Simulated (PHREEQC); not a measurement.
PHREEQC input (ion-association model, wateq4f.dat):

```
SOLUTION 1
  temp 25
  units mol/kgw
  pH 7 charge
  S(6) 0.0236
  Mn(2) 0.0016
  Cl 0.00204
  Cu(2) 0.00012
  Na 0.044
  C(4) 1 CO2(g) -1
END
```

Output (species under 1e-12 mol/kgw left out):

```
Initial solution 1.

-----------------------------Solution composition------------------------------

	Elements           Molality       Moles

	C(4)              3.355e-03   3.355e-03  Equilibrium with CO2(g)
	Cl                2.040e-03   2.040e-03
	Cu(2)             1.200e-04   1.200e-04
	Mn(2)             1.600e-03   1.600e-03
	Na                4.400e-02   4.400e-02
	S(6)              2.360e-02   2.360e-02

----------------------------Description of solution----------------------------

                                       pH  =   3.092      Charge balance
                                       pe  =   4.000
                        Activity of water  =   0.999
                 Ionic strength (mol/kgw)  =   6.648e-02
                       Mass of water (kg)  =   1.000e+00
                 Total alkalinity (eq/kg)  =  -1.800e-03
                       Total CO2 (mol/kg)  =   3.355e-03
                       Temperature (°C)  =  25.00
                  Electrical balance (eq)  =   1.020e-15
 Percent error, 100*(Cat-|An|)/(Cat+|An|)  =   0.00
                               Iterations  =  12
                                  Total H  = 1.110142e+02
                                  Total O  = 5.560733e+01

----------------------------Distribution of species----------------------------

                                               Log       Log       Log    mole V
   Species          Molality    Activity  Molality  Activity     Gamma  cm³/mol

   H+              9.605e-04   8.089e-04    -3.017    -3.092    -0.075      0.00
   OH-             1.561e-11   1.236e-11   -10.807   -10.908    -0.101     (0)
   H2O             5.551e+01   9.988e-01     1.744    -0.001     0.000     18.07
C(4)          3.355e-03
   CO2             3.353e-03   3.405e-03    -2.475    -2.468     0.007     (0)
   HCO3-           2.301e-06   1.870e-06    -5.638    -5.728    -0.090     (0)
   MnHCO3+         8.803e-08   7.116e-08    -7.055    -7.148    -0.092     (0)
   NaHCO3          3.525e-08   3.579e-08    -7.453    -7.446     0.007     (0)
   CuHCO3+         3.522e-08   2.834e-08    -7.453    -7.548    -0.094     (0)
   CuCO3           1.734e-11   1.761e-11   -10.761   -10.754     0.007     (0)
   MnCO3           3.621e-12   3.677e-12   -11.441   -11.434     0.007     (0)
Cl            2.040e-03
   Cl-             2.036e-03   1.616e-03    -2.691    -2.792    -0.100     (0)
   MnCl+           3.478e-06   2.811e-06    -5.459    -5.551    -0.092     (0)
   CuCl+           1.649e-07   1.315e-07    -6.783    -6.881    -0.098     (0)
   MnCl2           1.953e-09   1.983e-09    -8.709    -8.703     0.007     (0)
   CuCl2           1.124e-10   1.141e-10    -9.949    -9.943     0.007     (0)
   MnCl3-          1.092e-12   8.826e-13   -11.962   -12.054    -0.092     (0)
Cu(2)         1.200e-04
   Cu+2            6.751e-05   3.024e-05    -4.171    -4.519    -0.349     (0)
   CuSO4           5.228e-05   5.309e-05    -4.282    -4.275     0.007     (0)
   CuCl+           1.649e-07   1.315e-07    -6.783    -6.881    -0.098     (0)
   CuHCO3+         3.522e-08   2.834e-08    -7.453    -7.548    -0.094     (0)
   CuOH+           4.682e-10   3.734e-10    -9.330    -9.428    -0.098     (0)
   CuCl2           1.124e-10   1.141e-10    -9.949    -9.943     0.007     (0)
   CuCO3           1.734e-11   1.761e-11   -10.761   -10.754     0.007     (0)
Mn(2)         1.600e-03
   Mn+2            9.534e-04   4.271e-04    -3.021    -3.370    -0.349     (0)
   MnSO4           6.430e-04   6.530e-04    -3.192    -3.185     0.007     (0)
   MnCl+           3.478e-06   2.811e-06    -5.459    -5.551    -0.092     (0)
   MnHCO3+         8.803e-08   7.116e-08    -7.055    -7.148    -0.092     (0)
   MnCl2           1.953e-09   1.983e-09    -8.709    -8.703     0.007     (0)
   MnOH+           1.677e-11   1.355e-11   -10.776   -10.868    -0.092     (0)
   MnCO3           3.621e-12   3.677e-12   -11.441   -11.434     0.007     (0)
   MnCl3-          1.092e-12   8.826e-13   -11.962   -12.054    -0.092     (0)
Na            4.400e-02
   Na+             4.219e-02   3.404e-02    -1.375    -1.468    -0.093     (0)
   NaSO4-          1.806e-03   1.467e-03    -2.743    -2.834    -0.090     (0)
   NaHCO3          3.525e-08   3.579e-08    -7.453    -7.446     0.007     (0)
S(6)          2.360e-02
   SO4-2           2.026e-02   8.598e-03    -1.693    -2.066    -0.372     (0)
   NaSO4-          1.806e-03   1.467e-03    -2.743    -2.834    -0.090     (0)
   HSO4-           8.419e-04   6.762e-04    -3.075    -3.170    -0.095     (0)
   MnSO4           6.430e-04   6.530e-04    -3.192    -3.185     0.007     (0)
   CuSO4           5.228e-05   5.309e-05    -4.282    -4.275     0.007     (0)

------------------------------Saturation indices-------------------------------

  Phase               SI** log IAP   log K(298 K,   1 atm)

  Antlerite       -11.55     -3.26    8.29  Cu3(OH)4SO4
  Atacamite        -9.90     -2.56    7.34  Cu2(OH)3Cl
  Azurite         -16.40    -12.65    3.75  Cu3(OH)2(CO3)2
  Birnessite      -26.60     17.00   43.60  MnO2
  Brochantite     -16.93     -1.59   15.34  Cu4(OH)6SO4
  Chalcanthite     -3.95     -6.59   -2.64  CuSO4:5H2O
  CO2(g)           -1.00     -2.47   -1.47  CO2
  Cu(OH)2          -6.98      1.66    8.64  Cu(OH)2
  CuCO3            -7.85    -17.48   -9.63  CuCO3
  CuOCuSO4        -16.45     -4.92   11.53  CuO:CuSO4
  CuSO4            -9.59     -6.58    3.01  CuSO4
  H2(g)           -14.18    -17.33   -3.15  H2
  H2O(g)           -1.51     -0.00    1.51  H2O
  Halite           -5.84     -4.26    1.58  NaCl
  Hausmannite     -38.40     22.63   61.03  Mn3O4
  Langite         -18.38     -1.59   16.79  Cu4(OH)6SO4:H2O
  Malachite       -10.64     -5.49    5.15  Cu2(OH)2CO3
  Manganite       -15.43      9.91   25.34  MnOOH
  Melanothallite  -13.83    -10.10    3.73  CuCl2
  Mirabilite       -3.89     -5.01   -1.11  Na2SO4:10H2O
  MnCl2:4H2O      -11.66     -8.95    2.71  MnCl2:4H2O
  MnSO4            -8.10     -5.44    2.67  MnSO4
  Nahcolite        -6.65     -7.20   -0.55  NaHCO3
  Natron          -14.60    -15.91   -1.31  Na2CO3:10H2O
  Nsutite         -25.57     17.00   42.56  MnO2
  O2(g)           -54.82    -57.71   -2.89  O2
  Pyrochroite     -12.39      2.81   15.20  Mn(OH)2
  Pyrolusite      -24.38     17.00   41.38  MnO2
  Rhodochrosite    -5.20    -16.33  -11.13  MnCO3
  Rhodochrosite(d)  -5.94    -16.33  -10.39  MnCO3
  Tenorite         -5.96      1.66    7.62  CuO
  Thenardite       -4.82     -5.00   -0.18  Na2SO4
  Thermonatrite   -16.03    -15.90    0.12  Na2CO3:H2O
  Trona           -22.30    -23.10   -0.80  NaHCO3:Na2CO3:2H2O

**For a gas, SI = log10(fugacity). Fugacity = pressure * phi / 1 atm.
  For ideal gases, phi = 1.
```

Precipitation was switched off in this run. Rows of some solids may be left out of the saturation table. The pe isn't typed and stays at its default of 4, so the indices of metals, sulfur and redox gases mean little.
